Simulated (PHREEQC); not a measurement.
Consider water at 20 °C with 0.0057 mol/kgw SrCl2 and 0.14 mol/kgw Na2SO4. Closed to the air; pH follows from the charge balance.

Model: ion-association model, phreeqc.dat, run in PHREEQC.

Problem. The ionic strength comes out as 0.363 mol/kgw. What activity coefficients do Na+, Sr+2, NaSO4-, Cl-, SO4-2 get?

Solution. Na+ 0.73, Sr+2 0.28, NaSO4- 0.71, Cl- 0.67, SO4-2 0.24.

Precipitation was switched off in this run. Saturation is exceeded, for instance for Celestite; the values hold only as long as no solid forms. Complexes and solids missing from the database can't appear.
